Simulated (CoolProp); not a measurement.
A single-stage vapour-compression cycle with the fluid: evaporating at 268.15 K (dew point), condensing at 324.15 K (bubble point), superheat 10 K, subcooling 2 K, compressor efficiency 0.6, no pressure losses. The same conditions are run with several fluids, on thermodynamics alone (safety and materials aside).

Computed with CoolProp (reference Helmholtz-energy equation of state of each fluid (R236EA: Rui 2013; isopentane: Lemmon 2006; hydrogen sulfide: Lemmon 2006; n-perfluorobutane: Gao 2022; R1336mzz(Z): McLinden 2020; neopentane: Lemmon 2006)).

**Question.** Rank R236EA, isopentane, hydrogen sulfide, n-perfluorobutane, R1336mzz(Z), neopentane by cooling COP, highest first.

**Answer.** isopentane (2.31), R1336mzz(Z) (2.25), neopentane (2.20), R236EA (2.17), hydrogen sulfide (2.12), n-perfluorobutane (1.66)

```json
[
 {"fluid": "R236EA", "pressure ratio": "7.46", "discharge temperature (K)": "343.4", "refrigerating effect (kJ/kg)": "111", "volumetric capacity (kJ/m³)": "472"},
 {"fluid": "isopentane", "pressure ratio": "7.64", "discharge temperature (K)": "347.4", "refrigerating effect (kJ/kg)": "260", "volumetric capacity (kJ/m³)": "228"},
 {"fluid": "hydrogen sulfide", "pressure ratio": "4.08", "discharge temperature (K)": "452.6", "refrigerating effect (kJ/kg)": "362", "volumetric capacity (kJ/m³)": "5220"},
 {"fluid": "n-perfluorobutane", "pressure ratio": "6.35", "discharge temperature (K)": "324.2", "refrigerating effect (kJ/kg)": "45.2", "volumetric capacity (kJ/m³)": "434"},
 {"fluid": "R1336mzz(Z)", "pressure ratio": "9.57", "discharge temperature (K)": "345.3", "refrigerating effect (kJ/kg)": "124", "volumetric capacity (kJ/m³)": "172"},
 {"fluid": "neopentane", "pressure ratio": "6.29", "discharge temperature (K)": "340.4", "refrigerating effect (kJ/kg)": "218", "volumetric capacity (kJ/m³)": "406"}
]
```

The compression ends wet for: n-perfluorobutane.
